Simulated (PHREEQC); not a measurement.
Consider water at 25 °C with 0.0099 mol CdSO4, 0.00059 mol KCl and 0.24 mol FeSO4 per kg of water. Closed to the air; pH follows from the charge balance.

Equilibrium calculation in PHREEQC: ion-association model, wateq4f.dat.

Problem. Give the saturation index SI = log(IAP/K) of Melanterite (FeSO4:7H2O), CdOHCl (CdOHCl), Cd(OH)2 (Cd(OH)2), before anything precipitates. Which could form?

Solution. Melanterite -0.94; CdOHCl -4.38; Cd(OH)2 -5.24. All of them are undersaturated. (pH 5.82.)

A positive SI says that a solid can form, not how fast.
